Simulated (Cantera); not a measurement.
A perfectly stirred reactor is fed with 8.93 % C2H4, 19.1 % O2, 72.0 % N2, at 4.05 atm; it is adiabatic with a 525 K inlet, and is followed from long to short residence time, starting on the burning branch (τ in s: 0.15, 0.063, 0.026, 0.011, 0.0044, 0.0018, 0.00075, 0.00031, 0.00013, 5.3e-05, 2.2e-05, 9e-06).

Computed with Cantera and GRI-Mech 3.0 (53 species, 325 reactions). GRI-Mech 3.0 was tuned for natural gas; its chemistry of ethylene as a main component is partial and can be far from experiment.

x: mole fraction; the columns are a selection and need not sum to one.

```tsv
τ (s)	T (K)	x C2H4	x O2	x CO2	x N2O	x H2O	x CH4	x CO
0.15	2409	___	5.49e-5	0.0604	2.89e-8	0.127	1.13e-6	0.105
0.063	2407	___	7.17e-5	0.0603	3.21e-8	0.127	2.26e-6	0.105
0.026	2404	___	0.000107	0.0603	3.84e-8	0.127	4.01e-6	0.105
0.011	2398	___	0.000175	0.0602	4.89e-8	0.126	5.99e-6	0.105
0.0044	2388	___	0.000309	0.0601	6.59e-8	0.125	7.94e-6	0.105
0.0018	2374	___	0.000549	0.0598	8.81e-8	0.124	9.64e-6	0.105
0.00075	2355	___	0.000961	0.0594	1.13e-7	0.123	1.17e-5	0.105
0.00031	2328	___	0.00168	0.0587	1.40e-7	0.121	1.52e-5	0.105
0.00013	2295	___	0.00289	0.0574	1.63e-7	0.120	2.24e-5	0.106
5.3e-5	2250	___	0.00524	0.0548	1.78e-7	0.118	4.02e-5	0.106
2.2e-5	2181	___	0.0103	0.0494	1.68e-7	0.115	9.08e-5	0.109
9.0e-6	1984	___	0.0290	0.0332	1.02e-7	0.108	0.000471	0.112
```

Question: Some entries are withheld; supply them.

Answer: 
- 0.15, x C2H4: 3.33e-7
- 0.063, x C2H4: 7.51e-7
- 0.026, x C2H4: 1.64e-6
- 0.011, x C2H4: 3.34e-6
- 0.0044, x C2H4: 6.77e-6
- 0.0018, x C2H4: 1.31e-5
- 0.00075, x C2H4: 2.49e-5
- 0.00031, x C2H4: 4.89e-5
- 0.00013, x C2H4: 9.93e-5
- 5.3e-5, x C2H4: 0.000224
- 2.2e-5, x C2H4: 0.000577
- 9.0e-6, x C2H4: 0.00276
